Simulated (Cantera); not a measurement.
A closed system holds: 1 mol TiN, 0.33 mol C, 0.094 mol H₂, at 2700 K and 75.0 Torr.

Method: chemical equilibrium by Gibbs-energy minimisation in Cantera with the NASA 1993 tables (ideal gas, pure condensed phases). Candidate condensed phases: C, C₆H₆, C₇H₈, C₈H₁₈, Ti, TiC, TiN; 93 gas species. Mutual solubility and eutectic melting of coexisting phases are not modelled. TiN, TiC: taken at fixed stoichiometry. Condensed phases not in the tables: solid solutions among these carbides, nitrides and lower oxides. Rates play no part.

Base state: N₂ 0.601, H₂ 0.291, H 0.0969, Ti 0.0101, HCN 0.000768, HNC 0.000111, CN 1.92e-5 (mole fractions); condensed: TiC(s) + TiN(s).

### Question
What changes in the equilibrium state with this change: temperature from 2700 K to 1825 K?

### Answer
```csv
species,before,after
N₂,0.601,0.636
H₂,0.291,0.362
HCN,0.000768,0.00115
H,0.0969,0.000838
Ti,0.0101,<1e-9
CN,1.92e-5,4.03e-8
HNC,0.000111,4.63e-5
"TiC(s), mol",0.330,0.330
"TiN(s), mol",0.667,0.670
```

### Question
What changes in the equilibrium state with this change: temperature from 2700 K to 2525 K?

### Answer
```tsv
species	before	after
N₂	0.601	0.620
H₂	0.291	0.328
H	0.0969	0.0507
Ti	0.0101	0.000911
CN	1.92e-5	8.01e-6
HCN	0.000768	0.000863
HNC	0.000111	0.000104
TiC(s), mol	0.330	0.330
TiN(s), mol	0.667	0.670
```
